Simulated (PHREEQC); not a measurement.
**Hard or scaling water: speciation**

A solution holds 0.067 mol SrCl2, 0.00021 mol Na2SO4 and 0.0014 mol MgSO4 per kg of water, at 25 °C. Closed to the air; pH follows from the charge balance.

Model: ion-association model, wateq4f.dat, run in PHREEQC.

Each row changes one thing in this solution. Precipitation was switched off in this run.

| case | pH | ionic strength (mol/kgw) | SrSO4 (mol/kgw) | SO4-2 (mol/kgw) | MgSO4 (mol/kgw) | HSO4- (mol/kgw) | SI of Celestite (SrSO4) | SI of Epsomite (MgSO4:7H2O) |
|---|---|---|---|---|---|---|---|---|
| as made | 6.93 | 0.204 | 0.000849 | 0.000738 | 2.26e-5 | 3.38e-9 | +1.29 | -4.87 |
| Na2SO4 from 0.00021 to 0.000105 mol/kgw | 6.93 | 0.204 | 0.000794 | 0.000690 | 2.11e-5 | 3.16e-9 | +1.26 | -4.90 |
| temperature from 25 to 90 °C | 6.12 | 0.203 | 0.000953 | 0.000604 | (withheld) | 8.58e-8 | +1.47 | -5.47 |
| Na2SO4 replaced by H2SO4 at the same molality | (withheld) | 0.204 | 0.000844 | 0.000734 | 2.25e-5 | 9.32e-6 | +1.29 | -4.87 |
| temperature from 25 to 20 °C | 7.01 | 0.204 | 0.000833 | 0.000756 | 2.07e-5 | 2.62e-9 | (withheld) | -4.81 |
| MgSO4 from 0.0014 to 0.014 mol/kgw | 6.81 | 0.226 | 0.00623 | 0.00635 | 0.00163 | 3.67e-8 | +2.16 | -3.01 |
| temperature from 25 to 50 °C | 6.57 | 0.203 | 0.000909 | 0.000667 | 3.32e-5 | 1.21e-8 | +1.31 | -5.12 |

**Question.** Complete the blanks.

**Answer.** 
- temperature from 25 to 90 °C, MgSO4 (mol/kgw): 5.25e-5
- Na2SO4 replaced by H2SO4 at the same molality, pH: 3.48
- temperature from 25 to 20 °C, SI of Celestite (SrSO4): +1.30

Some of these states are supersaturated (in Celestite, for instance). At this temperature some constants are extrapolated from 25 °C, and those without enthalpy data are left unchanged.
